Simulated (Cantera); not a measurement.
# Reactions in the system Cr-H-N-O

Standard-state values (1 bar) from the NASA 1993 polynomials, evaluated with Cantera. Values are per mole of reaction as written; species without (g) are pure solids or liquids, kept so even where they would boil at 1 bar.

4 CrN + 2 OH(g) → H2O(g) + 2 Cr2N + N2O(g)

| T (K) | ΔH° (kJ) | ΔS° (J/K) | ΔG° (kJ) | log10 K |
|---|---|---|---|---|
| 300 | -20.9 | 22.0 | -27.5 | 4.79 |
| 898 | -32.4 | -4.0 | -28.8 | 1.67 |
| 948 | -32.4 | -4.0 | -28.6 | 1.57 |
| 998 | -32.2 | -3.8 | -28.4 | 1.48 |
| 1048 | -32.0 | -3.6 | -28.2 | 1.40 |
| 1098 | -31.6 | -3.3 | -28.0 | 1.33 |
| 1148 | -31.2 | -2.9 | -27.8 | 1.27 |
| 1198 | -30.6 | -2.4 | -27.7 | 1.21 |
| 1248 | -30.0 | -1.9 | -27.6 | 1.16 |
| 1298 | -29.2 | -1.3 | -27.5 | 1.11 |
